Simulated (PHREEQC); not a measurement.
Part of a PHREEQC output (ion-association model, phreeqc.dat) (species under 1e-09 mol/kgw left out):

```
Initial solution 1.

-----------------------------Solution composition------------------------------

	Elements           Molality       Moles

	B                 5.200e-04   5.200e-04
	Cl                7.800e-02   7.800e-02
	Li                7.800e-02   7.800e-02
	Na                9.326e-02   9.326e-02
	S(6)              9.300e-02   9.300e-02

----------------------------Description of solution----------------------------

                                       pH  =   1.433      Charge balance
                                       pe  =   4.000
    Specific Conductance (µS/cm,  20°C)  = 25310
                        Density (g/cm³)  =   1.00883
                               Volume (L)  =   1.00563
                        Activity of water  =   0.994
                 Ionic strength (mol/kgw)  =   2.487e-01
                       Mass of water (kg)  =   1.000e+00
                 Total alkalinity (eq/kg)  =  -9.274e-02
                       Temperature (°C)  =  20.00
                  Electrical balance (eq)  =  -1.456e-10
 Percent error, 100*(Cat-|An|)/(Cat+|An|)  =  -0.00
                               Iterations  =   8
                                  Total H  = 1.111067e+02
                                  Total O  = 5.587978e+01

----------------------------Distribution of species----------------------------

                                               Log       Log       Log    mole V
   Species          Molality    Activity  Molality  Activity     Gamma  cm³/mol

   H+              4.669e-02   3.691e-02    -1.331    -1.433    -0.102      0.00
   H2O             5.551e+01   9.935e-01     1.744    -0.003     0.000     18.05
B             5.200e-04
   H3BO3           5.200e-04   5.506e-04    -3.284    -3.259     0.025     38.83
Cl            7.800e-02
   Cl-             7.800e-02   5.470e-02    -1.108    -1.262    -0.154     18.32
Li            7.800e-02
   Li+             7.447e-02   5.554e-02    -1.128    -1.255    -0.127     -0.86
   LiSO4-          3.528e-03   2.563e-03    -2.452    -2.591    -0.139     (0)
Na            9.326e-02
   Na+             8.868e-02   6.560e-02    -1.052    -1.183    -0.131     -1.13
   NaSO4-          4.582e-03   3.365e-03    -2.339    -2.473    -0.134     18.11
S(6)          9.300e-02
   HSO4-           4.605e-02   3.409e-02    -1.337    -1.467    -0.131     40.31
   SO4-2           3.884e-02   1.057e-02    -1.411    -1.976    -0.565     15.48
   NaSO4-          4.582e-03   3.365e-03    -2.339    -2.473    -0.134     18.11
   LiSO4-          3.528e-03   2.563e-03    -2.452    -2.591    -0.139     (0)

------------------------------Saturation indices-------------------------------

  Phase               SI** log IAP   log K(293 K,   1 atm)

  H2(g)           -10.91    -13.99   -3.09  H2
  H2O(g)           -1.64     -0.00    1.63  H2O
  Halite           -4.01     -2.45    1.57  NaCl
  O2(g)           -63.19    -66.04   -2.85  O2

**For a gas, SI = log10(fugacity). Fugacity = pressure * phi / 1 atm.
  For ideal gases, phi = 1.
```

### Question
What share of the Li does its main species hold, and what mean charge does dissolved Li carry?

### Answer
Li+ holds 95 % of the Li; over all its species the charge per Li is 0.91.

No solid was allowed to form. Rows of some solids may be left out of the saturation table. The pe isn't typed and stays at its default of 4, so the indices of metals, sulfur and redox gases mean little.
